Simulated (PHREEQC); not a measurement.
Part of a PHREEQC output (ion-association model, phreeqc.dat) (species under 1e-09 mol/kgw left out):

```
Initial solution 1.

-----------------------------Solution composition------------------------------

	Elements           Molality       Moles

	B                 4.000e-04   4.000e-04
	Cl                4.140e-02   4.140e-02
	Cu(2)             7.000e-04   7.000e-04

----------------------------Description of solution----------------------------

                                       pH  =   1.463      Charge balance
                                       pe  =   4.000
    Specific Conductance (µS/cm,  25°C)  = 15114
                        Density (g/cm³)  =   0.99787
                               Volume (L)  =   1.00372
                        Activity of water  =   0.999
                 Ionic strength (mol/kgw)  =   4.202e-02
                       Mass of water (kg)  =   1.000e+00
                 Total alkalinity (eq/kg)  =  -4.000e-02
                       Temperature (°C)  =  25.00
                  Electrical balance (eq)  =   2.180e-17
 Percent error, 100*(Cat-|An|)/(Cat+|An|)  =   0.00
                               Iterations  =  10
                                  Total H  = 1.110536e+02
                                  Total O  = 5.550742e+01

----------------------------Distribution of species----------------------------

                                               Log       Log       Log    mole V
   Species          Molality    Activity  Molality  Activity     Gamma  cm³/mol

   H+              4.000e-02   3.443e-02    -1.398    -1.463    -0.065      0.00
   H2O             5.551e+01   9.986e-01     1.744    -0.001     0.000     18.07
B             4.000e-04
   H3BO3           4.000e-04   4.039e-04    -3.398    -3.394     0.004     39.23
Cl            4.140e-02
   Cl-             4.136e-02   3.414e-02    -1.383    -1.467    -0.083     18.24
   CuCl+           3.706e-05   3.066e-05    -4.431    -4.513    -0.082      0.81
   CuCl2           5.567e-07   5.621e-07    -6.254    -6.250     0.004     31.02
Cu(2)         7.000e-04
   Cu+2            6.624e-04   3.336e-04    -3.179    -3.477    -0.298    -26.16
   CuCl+           3.706e-05   3.066e-05    -4.431    -4.513    -0.082      0.81
   CuCl2           5.567e-07   5.621e-07    -6.254    -6.250     0.004     31.02

------------------------------Saturation indices-------------------------------

  Phase               SI** log IAP   log K(298 K,   1 atm)

  H2(g)           -10.98    -14.08   -3.10  H2
  H2O(g)           -1.50     -0.00    1.50  H2O
  O2(g)           -61.34    -64.23   -2.89  O2

**For a gas, SI = log10(fugacity). Fugacity = pressure * phi / 1 atm.
  For ideal gases, phi = 1.
```

**Question.** What share of the Cu does its main species hold, and what mean charge does dissolved Cu carry?

**Answer.** Cu+2 holds 95 % of the Cu; over all its species the charge per Cu is 1.95.

No solid was allowed to form. Rows of some solids may be left out of the saturation table. The pe isn't typed and stays at its default of 4, so the indices of metals, sulfur and redox gases mean little.
